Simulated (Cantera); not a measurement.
# Reactions in the system Cr-H-N-O

Cantera with NASA thermochemical tables; ideal gases at 1 bar, condensed phases pure. Values are per mole of reaction as written; species without (g) are pure solids or liquids, kept so even where they would boil at 1 bar.

CrO3(g) + NH3(g) = 3 H(g) + CrN + O3(g)

```tsv
T (K)	ΔH° (kJ)	ΔS° (J/K)	ΔG° (kJ)	log10 K
448	1025.6	184.0	943.1	-109.96
498	1028.1	189.3	933.8	-97.94
548	1030.4	193.8	924.2	-88.09
598	1032.7	197.8	914.4	-79.87
648	1034.9	201.4	904.5	-72.91
```
